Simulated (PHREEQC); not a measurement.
H2SO4 is added in steps, without added water, to 1 kg of water holding 0.006 mol/kgw CuSO4, 0.00042 mol/kgw HBF4 and 0.051 mol/kgw Na2SO4, at 25 °C. Oxygen alone is held at its pressure in air (log pO2 = -0.68). CO2 from the air is kept out. No solid was allowed to form.

Base run: PHREEQC, ion-association model, phreeqc.dat. Each further column changes one thing. The table gives HSO4- (mol/kgw).

| H2SO4 added (mol) | base | all activity coefficients set to 1 | database wateq4f.dat | Debye-Hückel limiting law | Davies equation for every ion |
|---|---|---|---|---|---|
| 0 | 0.000730 | 0.000934 | 0.000735 | 0.000513 | 0.000719 |
| 0.000375 | 0.00109 | 0.00140 | 0.00110 | 0.000769 | 0.00108 |
| 0.000875 | 0.00161 | 0.00205 | 0.00162 | 0.00113 | 0.00158 |
| 0.00125 | 0.00201 | 0.00256 | 0.00202 | 0.00141 | 0.00198 |
| 0.001625 | 0.00241 | 0.00308 | 0.00243 | 0.00170 | 0.00238 |
| 0.002125 | 0.00297 | 0.00378 | 0.00299 | 0.00208 | 0.00293 |
| 0.0025 | 0.00339 | 0.00432 | 0.00341 | 0.00238 | 0.00334 |
| 0.002875 | 0.00382 | 0.00486 | 0.00384 | 0.00268 | 0.00376 |
| 0.003375 | 0.00439 | 0.00559 | 0.00442 | 0.00308 | 0.00433 |
| 0.00375 | 0.00482 | 0.00614 | 0.00485 | 0.00338 | 0.00475 |
| 0.004125 | 0.00526 | 0.00668 | 0.00529 | 0.00369 | 0.00518 |
| 0.004625 | 0.00584 | 0.00742 | 0.00587 | 0.00409 | 0.00575 |
| 0.005 | 0.00627 | 0.00797 | 0.00631 | 0.00440 | 0.00618 |

Real BF4- forms and hydrolyses slowly; the run takes it at equilibrium. phreeqc.dat and wateq4f.dat share most of their constants, so their agreement is no independent check.
